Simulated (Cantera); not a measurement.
A freely propagating, adiabatic, planar premixed flame of 6.50 % CH4, 2.14 % CO, 16.0 % O2, 75.4 % N2, equivalence ratio 0.88, unburnt at 350 K and 1.20 bar; mixture-averaged transport, grid criteria slope 0.08 and curve 0.16, no radiation.

Cantera simulation using GRI-Mech 3.0 (53 species, 325 reactions); the numbers are that mechanism's predictions, not measurements. Burning velocities carry a grid error of a few per cent, more on coarse grids.

**Question.** Predict: laminar burning velocity; thermal thickness; peak x(CH2O); peak x(H2O2); peak x(CH2CO).

**Answer.** 
- laminar burning velocity = 26.0 cm/s
- thermal thickness = 0.548 mm
- peak x(CH2O) = 0.000690
- peak x(H2O2) = 3.03e-5
- peak x(CH2CO) = 4.46e-5
